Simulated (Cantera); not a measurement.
Charge: 1 mol C₂H₆, 0.0092 mol O₂, 2.5 mol N₂, at 625 °C and 0.100 bar.

These are equilibrium values from Cantera (NASA tables, ideal gas, pure condensed phases), not measurements of a reactor. Candidate condensed phases: C, C₆H₆, C₇H₈, C₈H₁₈, H₂O; 136 gas species. Equilibrium is a limit: real reactors are often held back by kinetics, nucleation or transport.

Base state: H₂ 0.530, N₂ 0.457, CH₄ 0.00899, CO 0.00296, H₂O 0.000396, NH₃ 3.21e-5 (mole fractions); condensed: C(graphite).

What changes in the equilibrium state with this change: temperature from 625 °C to 2352 °C?


```json
[
 {"species": "H₂", "before": "0.530", "after": "0.443"},
 {"species": "N₂", "before": "0.457", "after": "0.409"},
 {"species": "H", "before": "<1e-9", "after": "0.0894"},
 {"species": "HCN", "before": "4.15e-7", "after": "0.0406"},
 {"species": "C₂H₂ (acetylene)", "before": "<1e-9", "after": "0.00792"},
 {"species": "HNC", "before": "<1e-9", "after": "0.00545"},
 {"species": "CN", "before": "<1e-9", "after": "0.000560"},
 {"species": "H₂O", "before": "0.000396", "after": "2.56e-9"},
 {"species": "C₂H", "before": "<1e-9", "after": "0.000147"},
 {"species": "C(graphite), mol", "before": "1.93", "after": "1.62"}
]
```
